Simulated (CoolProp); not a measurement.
The fluid at 100 K and 0.26 MPa (liquid) is heated at constant pressure to 232.1 K. The same conditions are run with several fluids, on thermodynamics alone (safety and materials aside).

The numbers come from the reference Helmholtz-energy equation of state of each fluid (ethane: Bücker 2006; propylene: Lemmon 2013; propane: Lemmon 2009; methane: Setzmann 1991; 1-butene: Lemmon 2005) in CoolProp.

**Question.** Rank ethane, propylene, propane, methane, 1-butene by heat (kJ/kg), highest first.

**Answer.** methane (804), ethane (751), propylene (278), propane (271), 1-butene (255)

```tsv
fluid	final phase	final density (kg/m³)
ethane	gas	4.23
propylene	liquid	602
propane	liquid	580
methane	gas	2.18
1-butene	liquid	664
```
